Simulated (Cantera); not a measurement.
Predominance diagram of Ca at 1725 K against the partial pressures of O2 and Br2 (log10, bar). Standard-state values (1 bar) from the NASA 1993 polynomials, evaluated with Cantera. Candidates: Ca(l), CaBr2(l), CaO(s). Only these pure phases compete in this equilibrium. Not in the tables: oxide halides.

```
log p(Br2) \ log p(O2)
        columns: -10, -9.5, -9, -8.6, -8.1, -7.6, -7.1, -6.7, -6.2, -5.7, -5.2, -4.7, -4.3, -3.8, -3.3, -2.8, -2.3, -1.9, -1.4, -0.9, -0.4, 0, 0.5, 1
      0  A A A A A A A A A A A A A A A A A A A A A A A A
   -0.8  A A A A A A A A A A A A A A A A A A A A A A B B
   -1.7  A A A A A A A A A A A A A A A A A A B B B B B B
   -2.5  A A A A A A A A A A A A A A A B B B B B B B B B
   -3.4  A A A A A A A A A A A B B B B B B B B B B B B B
   -4.2  A A A A A A A A B B B B B B B B B B B B B B B B
   -5.1  A A A A B B B B B B B B B B B B B B B B B B B B
   -5.9  A B B B B B B B B B B B B B B B B B B B B B B B
   -6.8  B B B B B B B B B B B B B B B B B B B B B B B B
   -7.6  B B B B B B B B B B B B B B B B B B B B B B B B
   -8.5  B B B B B B B B B B B B B B B B B B B B B B B B
   -9.3  B B B B B B B B B B B B B B B B B B B B B B B B
  -10.2  B B B B B B B B B B B B B B B B B B B B B B B B
    -11  B B B B B B B B B B B B B B B B B B B B B B B B
```

A: CaBr2(l); B: CaO(s).
